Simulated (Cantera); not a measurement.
Predominance diagram of Cu at 1502 °C against the partial pressures of O2 and H2O (log10, bar). Standard-state values (1 bar) from the NASA 1993 polynomials, evaluated with Cantera. Candidates: Cu(l), Cu2O(l). Only these pure phases compete in this equilibrium. 

Problem. Which phase is stable at these pairs, and which metal-bearing vapour leads over it? (-2.7, -8.7); (-3.4, -13); (-4.8, -5.5); (-9.6, -0.1); (-6.8, -3.3); (-9.6, -8.7); (-2.1, -9.8)

Solution. 
| log p(O2) | log p(H2O) | phase | chief vapour | log p (bar) |
|---|---|---|---|---|
| -2.7 | -8.7 | Cu(l) | Cu | -3.4 |
| -3.4 | -13 | Cu(l) | Cu | -3.4 |
| -4.8 | -5.5 | Cu(l) | Cu | -3.4 |
| -9.6 | -0.1 | Cu(l) | Cu | -3.4 |
| -6.8 | -3.3 | Cu(l) | Cu | -3.4 |
| -9.6 | -8.7 | Cu(l) | Cu | -3.4 |
| -2.1 | -9.8 | Cu2O(l) | Cu | -3.5 |
